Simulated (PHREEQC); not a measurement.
PHREEQC input (ion-association model, phreeqc.dat):

```
SOLUTION 1
  temp 8.6
  units mol/kgw
  pH 7 charge
  S(-2) 0.12
  Na 0.24
  Cl 0.00128
  Zn 0.00064
END
```

Output (species under 1e-08 mol/kgw left out):

```
Initial solution 1.

-----------------------------Solution composition------------------------------

	Elements           Molality       Moles

	Cl                1.280e-03   1.280e-03
	Na                2.400e-01   2.400e-01
	S(-2)             1.200e-01   1.200e-01
	Zn                6.400e-04   6.400e-04

----------------------------Description of solution----------------------------

                                       pH  =  13.137      Charge balance
                                       pe  =   4.000
    Specific Conductance (µS/cm,   9°C)  = 15591
                        Density (g/cm³)  =   1.00982
                               Volume (L)  =   1.00058
                        Activity of water  =   0.993
                 Ionic strength (mol/kgw)  =   3.073e-01
                       Mass of water (kg)  =   1.000e+00
                 Total alkalinity (eq/kg)  =   2.400e-01
                       Temperature (°C)  =   8.60
                  Electrical balance (eq)  =  -1.687e-13
 Percent error, 100*(Cat-|An|)/(Cat+|An|)  =  -0.00
                               Iterations  =  18
                                  Total H  = 1.111182e+02
                                  Total O  = 5.555908e+01

----------------------------Distribution of species----------------------------

                                               Log       Log       Log    mole V
   Species          Molality    Activity  Molality  Activity     Gamma  cm³/mol

   OH-             5.205e-02   3.529e-02    -1.284    -1.452    -0.169     -4.38
   H2O             5.551e+01   9.930e-01     1.744    -0.003     0.000     18.02
Cl            1.280e-03
   Cl-             1.280e-03   8.833e-04    -2.893    -3.054    -0.161     17.70
Na            2.400e-01
   Na+             2.400e-01   1.765e-01    -0.620    -0.753    -0.133     -1.84
S(-2)         1.200e-01
   S-2             6.714e-02   1.771e-02    -1.173    -1.752    -0.579     (0)
   HS-             5.182e-02   3.514e-02    -1.285    -1.454    -0.169     19.90
   Zn(HS)2         2.464e-04   2.644e-04    -3.608    -3.578     0.031     (0)
   Zn(HS)3-        1.818e-04   1.343e-04    -3.740    -3.872    -0.131     (0)
   H2S             3.707e-08   3.979e-08    -7.431    -7.400     0.031     37.08
Zn            6.400e-04
   Zn(HS)2         2.464e-04   2.644e-04    -3.608    -3.578     0.031     (0)
   Zn(HS)3-        1.818e-04   1.343e-04    -3.740    -3.872    -0.131     (0)
   Zn(OH)4-2       1.780e-04   5.308e-05    -3.750    -4.275    -0.526     (0)
   Zn(OH)3-        3.332e-05   2.462e-05    -4.477    -4.609    -0.131     (0)
   Zn(OH)2         5.334e-07   5.725e-07    -6.273    -6.242     0.031     (0)

------------------------------Saturation indices-------------------------------

  Phase               SI** log IAP   log K(281 K,   1 atm)

  H2(g)           -34.30    -37.35   -3.05  H2
  H2O(g)           -1.95     -0.00    1.95  H2O
  H2S(g)           -6.55    -14.59   -8.04  H2S
  Halite           -5.36     -3.81    1.56  NaCl
  O2(g)           -20.54    -23.29   -2.75  O2
  Sphalerite        8.04     -3.93  -11.97  ZnS
  Sulfur           21.59     26.87    5.29  S
  Zn(OH)2(e)       -0.84     10.66   11.50  Zn(OH)2

**For a gas, SI = log10(fugacity). Fugacity = pressure * phi / 1 atm.
  For ideal gases, phi = 1.
```

No solid was allowed to form. Examples of supersaturated solids here: Sphalerite (slow to form). Others may be too. With this much S-2 the pH rests on the database's HS-/S-2 constant; if that pK is higher, the solution is more alkaline. Constants without temperature data keep their 25 °C values here. The database's pK near 12.9 for HS-/S-2 is now thought far too low, so its S-2 is overstated. Rows of some solids may be left out of the saturation table. The pe isn't typed and stays at its default of 4, so the indices of metals, sulfur and redox gases mean little. The printed density leaves out species that have no molar volume in the database. Solids whose constants lack an enthalpy keep their 25 °C log K in the table.
